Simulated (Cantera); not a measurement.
Cantera with NASA thermochemical tables; ideal gases at 1 bar, condensed phases pure. Values are per mole of reaction as written; species without (g) are pure solids or liquids, kept so even where they would boil at 1 bar.

2 C + 6 KOH ⇌ 6 K(g) + C₂H₆(g) + 3 O₂(g)

```json
[
 {"T (K)": "498", "ΔH° (kJ)": "(withheld)", "ΔS° (J/K)": "(withheld)", "ΔG° (kJ)": "(withheld)", "log10 K": "(withheld)", "condensed phases": "C(graphite), KOH(s)"},
 {"T (K)": "598", "ΔH° (kJ)": "2904.9", "ΔS° (J/K)": "1122.2", "ΔG° (kJ)": "2233.8", "log10 K": "-195.12", "condensed phases": "C(graphite), KOH(s)"},
 {"T (K)": "698", "ΔH° (kJ)": "(withheld)", "ΔS° (J/K)": "(withheld)", "ΔG° (kJ)": "(withheld)", "log10 K": "(withheld)", "condensed phases": "C(graphite), KOH(l)"},
 {"T (K)": "798", "ΔH° (kJ)": "2812.9", "ΔS° (J/K)": "988.0", "ΔG° (kJ)": "2024.4", "log10 K": "-132.51", "condensed phases": "C(graphite), KOH(l)"},
 {"T (K)": "898", "ΔH° (kJ)": "2792.8", "ΔS° (J/K)": "964.3", "ΔG° (kJ)": "1926.9", "log10 K": "-112.08", "condensed phases": "C(graphite), KOH(l)"},
 {"T (K)": "998", "ΔH° (kJ)": "2773.4", "ΔS° (J/K)": "943.8", "ΔG° (kJ)": "1831.5", "log10 K": "-95.86", "condensed phases": "C(graphite), KOH(l)"},
 {"T (K)": "1098", "ΔH° (kJ)": "2754.7", "ΔS° (J/K)": "926.0", "ΔG° (kJ)": "1738.0", "log10 K": "-82.68", "condensed phases": "C(graphite), KOH(l)"},
 {"T (K)": "1198", "ΔH° (kJ)": "2736.5", "ΔS° (J/K)": "910.1", "ΔG° (kJ)": "1646.2", "log10 K": "-71.78", "condensed phases": "C(graphite), KOH(l)"}
]
```

Task: Complete the blanks.

Result: 
- 498, ΔH° (kJ): 2963.8
- 498, ΔS° (J/K): 1234.2
- 498, ΔG° (kJ): 2349.2
- 498, log10 K: -246.40
- 698, ΔH° (kJ): 2833.7
- 698, ΔS° (J/K): 1016.0
- 698, ΔG° (kJ): 2124.6
- 698, log10 K: -158.99
